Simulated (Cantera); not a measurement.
Cantera with NASA thermochemical tables; ideal gases at 1 bar, condensed phases pure. Values are per mole of reaction as written; species without (g) are pure solids or liquids, kept so even where they would boil at 1 bar.

Task: Between 998 and 2198 K, where is each reaction favourable under standard conditions?
- 3 C₃H₈(g) + CF₄(g) ⇌ 4 C₂H₆(g) + 2 CF₂(g)
- 4 CF₃(g) ⇌ C + 3 CF₄(g)
- C₂H₄(g) + 4 F(g) + 2 CF₄(g) ⇌ 4 CHF₃(g)

Result: 
- 3 C₃H₈(g) + CF₄(g) ⇌ 4 C₂H₆(g) + 2 CF₂(g): ΔG° is 227 kJ at 998 K and -132 kJ at 2198 K; it changes sign between 1598 and 1798 K. ΔH° is 506 kJ and ΔS° 290 J/K at 2198 K.
- 4 CF₃(g) ⇌ C + 3 CF₄(g): ΔG° is -649 kJ at 998 K and -338 kJ at 2198 K; it stays negative (K > 1). ΔH° is -896 kJ and ΔS° -254 J/K at 2198 K.
- C₂H₄(g) + 4 F(g) + 2 CF₄(g) ⇌ 4 CHF₃(g): ΔG° is -920 kJ at 998 K and -464 kJ at 2198 K; it stays negative (K > 1). ΔH° is -1304 kJ and ΔS° -382 J/K at 2198 K.
